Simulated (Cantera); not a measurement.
Standard-state values (1 bar) from the NASA 1993 polynomials, evaluated with Cantera. Values are per mole of reaction as written; species without (g) are pure solids or liquids, kept so even where they would boil at 1 bar. VN, VO: taken at fixed stoichiometry.

2 VO2(g) + 2 NO(g) → N2O(g) + V2O5

```tsv
T (K)	ΔH° (kJ)	ΔS° (J/K)	ΔG° (kJ)	log10 K	condensed phases
650	…	…	…	…	V2O5(s)
750	…	…	…	…	V2O5(s)
850	-1160.7	-555.8	-688.3	42.30	V2O5(s)
950	-1090.4	-480.9	-633.6	34.83	V2O5(l)
1050	-1083.8	-474.2	-585.8	29.14	V2O5(l)
1150	-1077.1	-468.2	-538.7	24.47	V2O5(l)
```

Problem. Some entries are withheld; supply them.

Solution. 
- 650, ΔH° (kJ): -1171.5
- 650, ΔS° (J/K): -570.2
- 650, ΔG° (kJ): -800.9
- 650, log10 K: 64.36
- 750, ΔH° (kJ): -1166.2
- 750, ΔS° (J/K): -562.6
- 750, ΔG° (kJ): -744.2
- 750, log10 K: 51.83
